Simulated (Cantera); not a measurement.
A closed system holds: 1 mol N2O, 0.075 mol SO2, 1.8 mol O2, at 2200 K and 0.133 bar.

Method: chemical equilibrium by Gibbs-energy minimisation in Cantera with the NASA 1993 tables (ideal gas, pure condensed phases). Candidate condensed phases: S; 17 gas species. The numbers say what is thermodynamically allowed, not how fast it happens.

Base state: O2 0.670, N2 0.289, SO2 0.0221, NO 0.0136, O 0.00606, SO 5.70e-5, SO3 2.23e-5, NO2 1.14e-5 (mole fractions); condensed: gas only.

Task: What changes in the equilibrium state with this change: N2O replaced by NF3?

Result: 
```tsv
species	before	after
F	0	0.557
O2	0.670	0.330
N2	0.289	0.0902
NO	0.0136	0.00535
SO2	0.0221	0.0136
SOF2	0	0.000190
F2	0	7.64e-5
FO	0	6.60e-5
SO2F2	0	4.00e-5
```
The tables' values for SOF2 are old estimates; treat these amounts as uncertain.
